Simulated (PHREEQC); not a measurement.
Part of a PHREEQC output (ion-association model, wateq4f.dat) (species under 1e-09 mol/kgw left out):

```
Initial solution 1.

-----------------------------Solution composition------------------------------

	Elements           Molality       Moles

	K                 7.300e-03   7.300e-03
	Na                3.000e-02   3.000e-02
	P                 2.230e-02   2.230e-02

----------------------------Description of solution----------------------------

                                       pH  =   7.266      Charge balance
                                       pe  =   4.000
                        Activity of water  =   0.999
                 Ionic strength (mol/kgw)  =   5.134e-02
                       Mass of water (kg)  =   1.000e+00
                 Total alkalinity (eq/kg)  =   1.500e-02
                       Temperature (°C)  =  20.00
                  Electrical balance (eq)  =   3.494e-15
 Percent error, 100*(Cat-|An|)/(Cat+|An|)  =   0.00
                               Iterations  =   7
                                  Total H  = 1.110420e+02
                                  Total O  = 5.559542e+01

----------------------------Distribution of species----------------------------

                                               Log       Log       Log    mole V
   Species          Molality    Activity  Molality  Activity     Gamma  cm³/mol

   OH-             1.541e-07   1.250e-07    -6.812    -6.903    -0.091     (0)
   H+              6.356e-08   5.426e-08    -7.197    -7.266    -0.069      0.00
   H2O             5.551e+01   9.990e-01     1.744    -0.000     0.000     18.05
K             7.300e-03
   K+              7.207e-03   5.856e-03    -2.142    -2.232    -0.090     (0)
   KHPO4-          9.270e-05   7.679e-05    -4.033    -4.115    -0.082     (0)
Na            3.000e-02
   Na+             2.961e-02   2.438e-02    -1.529    -1.613    -0.085     (0)
   NaHPO4-         3.859e-04   3.197e-04    -3.414    -3.495    -0.082     (0)
P             2.230e-02
   HPO4-2          1.452e-02   6.725e-03    -1.838    -2.172    -0.334     (0)
   H2PO4-          7.300e-03   6.047e-03    -2.137    -2.218    -0.082     (0)
   NaHPO4-         3.859e-04   3.197e-04    -3.414    -3.495    -0.082     (0)
   KHPO4-          9.270e-05   7.679e-05    -4.033    -4.115    -0.082     (0)
   PO4-3           2.853e-07   5.048e-08    -6.545    -7.297    -0.752     (0)
   H3PO4           4.493e-08   4.546e-08    -7.347    -7.342     0.005     (0)

------------------------------Saturation indices-------------------------------

  Phase               SI** log IAP   log K(293 K,   1 atm)

  H2(g)           -22.53    -25.66   -3.13  H2
  H2O(g)           -1.64     -0.00    1.64  H2O
  O2(g)           -39.85    -42.70   -2.85  O2

**For a gas, SI = log10(fugacity). Fugacity = pressure * phi / 1 atm.
  For ideal gases, phi = 1.
```

What share of the K does its main species hold, and what mean charge does dissolved K carry?

K+ holds 99 % of the K; over all its species the charge per K is 0.97.

Precipitation was switched off in this run. Species that the database lacks are ignored. H3PO4, which wateq4f.dat lacks, is added to it with the constant of phreeqc.dat. Rows of some solids may be left out of the saturation table. The pe isn't typed and stays at its default of 4, so the indices of metals, sulfur and redox gases mean little.
